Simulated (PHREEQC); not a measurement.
Part of a PHREEQC output (ion-association model, phreeqc.dat) (species under 1e-09 mol/kgw left out):

```
Initial solution 1.

-----------------------------Solution composition------------------------------

	Elements           Molality       Moles

	K                 1.200e-03   1.200e-03
	P                 1.200e-03   1.200e-03
	S(6)              9.000e-02   9.000e-02

----------------------------Description of solution----------------------------

                                       pH  =   1.057      Charge balance
                                       pe  =   4.000
    Specific Conductance (µS/cm,  25°C)  = 35819
                        Density (g/cm³)  =   1.00275
                               Volume (L)  =   1.00622
                        Activity of water  =   0.997
                 Ionic strength (mol/kgw)  =   1.275e-01
                       Mass of water (kg)  =   1.000e+00
                 Total alkalinity (eq/kg)  =  -1.800e-01
                       Temperature (°C)  =  25.00
                  Electrical balance (eq)  =  -1.110e-16
 Percent error, 100*(Cat-|An|)/(Cat+|An|)  =  -0.00
                               Iterations  =  11
                                  Total H  = 1.111948e+02
                                  Total O  = 5.587102e+01

----------------------------Distribution of species----------------------------

                                               Log       Log       Log    mole V
   Species          Molality    Activity  Molality  Activity     Gamma  cm³/mol

   H+              1.076e-01   8.778e-02    -0.968    -1.057    -0.089      0.00
   H2O             5.551e+01   9.966e-01     1.744    -0.001     0.000     18.07
K             1.200e-03
   K+              1.150e-03   8.581e-04    -2.939    -3.066    -0.127      9.27
   KSO4-           4.998e-05   3.867e-05    -4.301    -4.413    -0.111     34.41
P             1.200e-03
   H3PO4           1.088e-03   1.120e-03    -2.963    -2.951     0.013     47.41
   H2PO4-          1.121e-04   8.669e-05    -3.951    -4.062    -0.111     33.66
S(6)          9.000e-02
   HSO4-           7.127e-02   5.473e-02    -1.147    -1.262    -0.115     40.57
   SO4-2           1.868e-02   6.413e-03    -1.729    -2.193    -0.464     15.74
   KSO4-           4.998e-05   3.867e-05    -4.301    -4.413    -0.111     34.41

------------------------------Saturation indices-------------------------------

  Phase               SI** log IAP   log K(298 K,   1 atm)

  H2(g)           -10.16    -13.26   -3.10  H2
  H2O(g)           -1.50     -0.00    1.50  H2O
  O2(g)           -62.96    -65.86   -2.89  O2

**For a gas, SI = log10(fugacity). Fugacity = pressure * phi / 1 atm.
  For ideal gases, phi = 1.
```

### Question
What share of the S does its main species hold, and what mean charge does dissolved S carry?

### Answer
HSO4- holds 79 % of the S; over all its species the charge per S is -1.21.

Precipitation was switched off in this run. Complexes and solids missing from the database can't appear. Rows of some solids may be left out of the saturation table. The pe isn't typed and stays at its default of 4, so the indices of metals, sulfur and redox gases mean little.
